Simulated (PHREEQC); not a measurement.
PHREEQC input (ion-association model, wateq4f.dat):

```
SOLUTION_SPECIES
  PO4-3 + 3H+ = H3PO4  # constants of phreeqc.dat
    -log_k 21.721
    -delta_h -10.1 kJ
SOLUTION 1
  temp 25
  units mol/kgw
  pH 7 charge
  P 0.0056
  Na 0.005631
  Cl 9.8e-05
  K 9.8e-05
END
```

Output:

```
Initial solution 1.

-----------------------------Solution composition------------------------------

	Elements           Molality       Moles

	Cl                9.800e-05   9.800e-05
	K                 9.800e-05   9.800e-05
	Na                5.631e-03   5.631e-03
	P                 5.600e-03   5.600e-03

----------------------------Description of solution----------------------------

                                       pH  =   5.036      Charge balance
                                       pe  =   4.000
                        Activity of water  =   1.000
                 Ionic strength (mol/kgw)  =   5.786e-03
                       Mass of water (kg)  =   1.000e+00
                 Total alkalinity (eq/kg)  =   3.100e-05
                       Temperature (°C)  =  25.00
                  Electrical balance (eq)  =   5.716e-14
 Percent error, 100*(Cat-|An|)/(Cat+|An|)  =   0.00
                               Iterations  =   9
                                  Total H  = 1.110236e+02
                                  Total O  = 5.552862e+01

----------------------------Distribution of species----------------------------

                                               Log       Log       Log    mole V
   Species          Molality    Activity  Molality  Activity     Gamma  cm³/mol

   H+              9.908e-06   9.211e-06    -5.004    -5.036    -0.032      0.00
   OH-             1.180e-09   1.087e-09    -8.928    -8.964    -0.036     (0)
   H2O             5.551e+01   9.998e-01     1.744    -0.000     0.000     18.07
Cl            9.800e-05
   Cl-             9.800e-05   9.029e-05    -4.009    -4.044    -0.036     (0)
H(0)          1.200e-21
   H2              5.999e-22   6.007e-22   -21.222   -21.221     0.001     (0)
K             9.800e-05
   K+              9.799e-05   9.028e-05    -4.009    -4.044    -0.036     (0)
   KHPO4-          6.580e-09   6.082e-09    -8.182    -8.216    -0.034     (0)
Na            5.631e-03
   Na+             5.631e-03   5.197e-03    -2.249    -2.284    -0.035     (0)
   NaHPO4-         3.787e-07   3.501e-07    -6.422    -6.456    -0.034     (0)
O(0)          0.000e+00
   O2              0.000e+00   0.000e+00   -49.938   -49.937     0.001     (0)
P             5.600e-03
   H2PO4-          5.545e-03   5.125e-03    -2.256    -2.290    -0.034     (0)
   HPO4-2          4.746e-05   3.455e-05    -4.324    -4.462    -0.138     (0)
   H3PO4           6.942e-06   6.951e-06    -5.159    -5.158     0.001     (0)
   NaHPO4-         3.787e-07   3.501e-07    -6.422    -6.456    -0.034     (0)
   KHPO4-          6.580e-09   6.082e-09    -8.182    -8.216    -0.034     (0)
   PO4-3           3.455e-12   1.691e-12   -11.462   -11.772    -0.310     (0)

------------------------------Saturation indices-------------------------------

  Phase               SI** log IAP   log K(298 K,   1 atm)

  H2(g)           -18.07    -21.22   -3.15  H2
  H2O(g)           -1.51     -0.00    1.51  H2O
  Halite           -7.91     -6.33    1.58  NaCl
  O2(g)           -47.05    -49.94   -2.89  O2

**For a gas, SI = log10(fugacity). Fugacity = pressure * phi / 1 atm.
  For ideal gases, phi = 1.
```

No solid was allowed to form. Species that the database lacks are ignored. H3PO4, which wateq4f.dat lacks, is added to it with the constant of phreeqc.dat. Rows of some solids may be left out of the saturation table. The pe isn't typed and stays at its default of 4, so the indices of metals, sulfur and redox gases mean little.
